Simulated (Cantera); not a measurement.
An isothermal, constant-pressure homogeneous reactor starts with 0.526 % C₂H₆, 0.238 % O₂, 99.2 % N₂, equivalence ratio 7.7, at 1048 K and 3.45 atm.

Model: GRI-Mech 3.0 (53 species, 325 reactions), integrated in Cantera. GRI-Mech 3.0 stops at C3 and has no aromatics, soot or wall deposition, so with more carbon than oxygen in the feed, carbon stays in small species such as C2H2 where larger ones or solid carbon would form.

One state of this run: x C₂H₆ = 8.68e-5; x O₂ = 1.47e-7; x C₂H = <1e-12; x H₂O = 0.00242; x CH₂ = <1e-12; x CH₂O = 6.06e-8. x: mole fraction; the columns are a selection and need not sum to one.

Q: Which value of t (s) does it belong to?
(A) 3.74
(B) 10.0
(C) 0.0102
(D) 0.0273

A: A, 3.74
